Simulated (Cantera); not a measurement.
Standard-state values (1 bar) from the NASA 1993 polynomials, evaluated with Cantera. Values are per mole of reaction as written; species without (g) are pure solids or liquids, kept so even where they would boil at 1 bar. VN, VO: taken at fixed stoichiometry.

Q: Between 300 and 1425 K, where is each reaction favourable under standard conditions?
- 2 VN + 2 O2(g) → 2 VO2(g) + N2(g)
- 2 V + 2 H2O2(g) → 2 H2(g) + V2O4
- H(g) + V2O3 → OH(g) + 2 VO

A: 
- 2 VN + 2 O2(g) → 2 VO2(g) + N2(g): ΔG° is -102 kJ at 300 K and -341 kJ at 1425 K; it stays negative (K > 1). ΔH° is -65 kJ and ΔS° 194 J/K at 1425 K.
- 2 V + 2 H2O2(g) → 2 H2(g) + V2O4: ΔG° is -1106 kJ at 300 K and -1001 kJ at 1425 K; it stays negative (K > 1). ΔH° is -1102 kJ and ΔS° -71 J/K at 1425 K.
- H(g) + V2O3 → OH(g) + 2 VO: ΔG° is 162 kJ at 300 K and 117 kJ at 1425 K; it stays positive (K < 1). ΔH° is 167 kJ and ΔS° 35 J/K at 1425 K.
